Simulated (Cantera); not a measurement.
A closed system holds: 1 mol C3H8, 0.1 mol NH3, held at 1200 K and 17.0 mbar.

Method: chemical equilibrium by Gibbs-energy minimisation in Cantera with the NASA 1993 tables (ideal gas, pure condensed phases). Candidate condensed phases: C, C6H6, C7H8, C8H18; 92 gas species. Equilibrium is a limit: real reactors are often held back by kinetics, nucleation or transport.

Base state: H2 0.988, N2 0.0119, CH4 0.000262 (mole fractions); condensed: C(graphite).

Task: What changes in the equilibrium state with this change: C3H8 replaced by CH3OH?

Result: 
| species | before | after |
|---|---|---|
| H2 | 0.988 | 0.672 |
| CO | 0 | 0.312 |
| N2 | 0.0119 | 0.0156 |
| H2O | 0 | 9.44e-5 |
| CO2 | 0 | 3.20e-5 |
| CH4 | 0.000262 | 0.000119 |
| C(graphite), mol | 3.00 | 0 |
Further candidate phases: H2O.
